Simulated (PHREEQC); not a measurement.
Part of a PHREEQC output (ion-association model, wateq4f.dat) (species under 1e-09 mol/kgw left out):

```
Initial solution 1.

-----------------------------Solution composition------------------------------

	Elements           Molality       Moles

	Cl                5.700e-04   5.700e-04
	F                 3.981e-01   3.981e-01
	N(-3)             2.900e-05   2.900e-05
	Si                3.300e-02   3.300e-02

----------------------------Description of solution----------------------------

                                       pH  =   1.243      Charge balance
                                       pe  =   4.000
                        Activity of water  =   0.996
                 Ionic strength (mol/kgw)  =   1.023e-01
                       Mass of water (kg)  =   1.000e+00
                 Total alkalinity (eq/kg)  =  -3.986e-01
                       Temperature (°C)  =  25.00
                  Electrical balance (eq)  =   2.016e-13
 Percent error, 100*(Cat-|An|)/(Cat+|An|)  =   0.00
                               Iterations  =  11
                                  Total H  = 1.112791e+02
                                  Total O  = 5.550622e+01

----------------------------Distribution of species----------------------------

                                               Log       Log       Log    mole V
   Species          Molality    Activity  Molality  Activity     Gamma  cm³/mol

   H+              6.931e-02   5.714e-02    -1.159    -1.243    -0.084      0.00
   H2O             5.551e+01   9.955e-01     1.744    -0.002     0.000     18.07
Cl            5.700e-04
   Cl-             5.700e-04   4.346e-04    -3.244    -3.362    -0.118     (0)
F             3.981e-01
   HF              1.198e-01   1.227e-01    -0.922    -0.911     0.010     (0)
   H2F2            3.830e-02   3.921e-02    -1.417    -1.407     0.010     (0)
   SiF6-2          3.300e-02   1.232e-02    -1.481    -1.909    -0.428     (0)
   F-              1.884e-03   1.431e-03    -2.725    -2.844    -0.119     (0)
   HF2-            8.866e-04   6.737e-04    -3.052    -3.172    -0.119     (0)
N(-3)         2.900e-05
   NH4+            2.900e-05   2.262e-05    -4.538    -4.646    -0.108     (0)
Si            3.300e-02
   SiF6-2          3.300e-02   1.232e-02    -1.481    -1.909    -0.428     (0)

------------------------------Saturation indices-------------------------------

  Phase               SI** log IAP   log K(298 K,   1 atm)

  Chalcedony       -6.50    -10.06   -3.55  SiO2
  Cristobalite     -6.47    -10.06   -3.59  SiO2
  H2(g)           -10.49    -13.64   -3.15  H2
  H2O(g)           -1.51     -0.00    1.51  H2O
  NH3(g)          -14.42    -12.65    1.77  NH3
  O2(g)           -62.22    -65.11   -2.89  O2
  Quartz           -6.08    -10.06   -3.98  SiO2
  Silicagel        -7.04    -10.06   -3.02  SiO2
  SiO2(a)          -7.34    -10.06   -2.71  SiO2

**For a gas, SI = log10(fugacity). Fugacity = pressure * phi / 1 atm.
  For ideal gases, phi = 1.
```

Task: What share of the F does its main species hold, and what mean charge does dissolved F carry?

Result: SiF6-2 holds 50 % of the F; over all its species the charge per F is -0.17.

Precipitation was switched off in this run. Complexes and solids missing from the database can't appear. wateq4f.dat counts part of the HF as a dimer, H2F2, which phreeqc.dat doesn't know; its constant is uncertain. SiF6-2 is the database's only silicon fluoride. Rows of some solids may be left out of the saturation table. The pe isn't typed and stays at its default of 4, so the indices of metals, sulfur and redox gases mean little.
